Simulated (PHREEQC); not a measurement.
PHREEQC input (ion-association model, phreeqc.dat):

```
SOLUTION 1
  temp 25
  units mmol/kgw
  pH 7 charge
  N(5) 17
  Si 0.023
END
```

Output (species under 1e-12 mol/kgw left out):

```
Initial solution 1.

-----------------------------Solution composition------------------------------

	Elements           Molality       Moles

	N(5)              1.700e-02   1.700e-02
	Si                2.300e-05   2.300e-05

----------------------------Description of solution----------------------------

                                       pH  =   1.818      Charge balance
                                       pe  =   4.000
    Specific Conductance (µS/cm,  25°C)  = 6547
                        Density (g/cm³)  =   0.99761
                               Volume (L)  =   1.00347
                        Activity of water  =   0.999
                 Ionic strength (mol/kgw)  =   1.700e-02
                       Mass of water (kg)  =   1.000e+00
                 Total alkalinity (eq/kg)  =  -1.700e-02
                       Temperature (°C)  =  25.00
                  Electrical balance (eq)  =   5.212e-14
 Percent error, 100*(Cat-|An|)/(Cat+|An|)  =   0.00
                               Iterations  =   9
                                  Total H  = 1.110295e+02
                                  Total O  = 5.555731e+01

----------------------------Distribution of species----------------------------

                                               Log       Log       Log    mole V
   Species          Molality    Activity  Molality  Activity     Gamma  cm³/mol

   H+              1.700e-02   1.522e-02    -1.770    -1.818    -0.048      0.00
   H2O             5.551e+01   9.994e-01     1.744    -0.000     0.000     18.07
N(5)          1.700e-02
   NO3-            1.700e-02   1.484e-02    -1.770    -1.828    -0.059     29.58
Si            2.300e-05
   H4SiO4          2.300e-05   2.309e-05    -4.638    -4.637     0.002     52.08

------------------------------Saturation indices-------------------------------

  Phase               SI** log IAP   log K(298 K,   1 atm)

  Chalcedony       -1.08     -4.64   -3.55  SiO2
  H2(g)           -11.68    -14.79   -3.10  H2
  H2O(g)           -1.50     -0.00    1.50  H2O
  O2(g)           -59.92    -62.81   -2.89  O2
  Quartz           -0.66     -4.64   -3.98  SiO2
  SiO2(a)          -1.92     -4.64   -2.71  SiO2

**For a gas, SI = log10(fugacity). Fugacity = pressure * phi / 1 atm.
  For ideal gases, phi = 1.
```

This is a speciation only: nothing precipitates in the calculation. Rows of some solids may be left out of the saturation table. The pe isn't typed and stays at its default of 4, so the indices of metals, sulfur and redox gases mean little.
